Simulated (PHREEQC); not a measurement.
A solution holds 0.075 mol/kgw Li2SO4 and 0.17 mol/kgw Sr(NO3)2, at 93 °C. Closed to the air; pH follows from the charge balance.

All values are PHREEQC results (ion-association model, phreeqc.dat), not measurements.

This is a speciation only: nothing precipitates in the calculation.

Task: Order these S species by the share of S that they hold, largest first: SrSO4, SO4-2, LiSO4-.

Result: SrSO4 (56 %), SO4-2 (40 %), LiSO4- (4.3 %)

The ionic strength is 0.562 mol/kgw. The solution is supersaturated, for example in Celestite, so a real one may precipitate; this is no full list. At this temperature some constants are extrapolated from 25 °C, and those without enthalpy data are left unchanged.
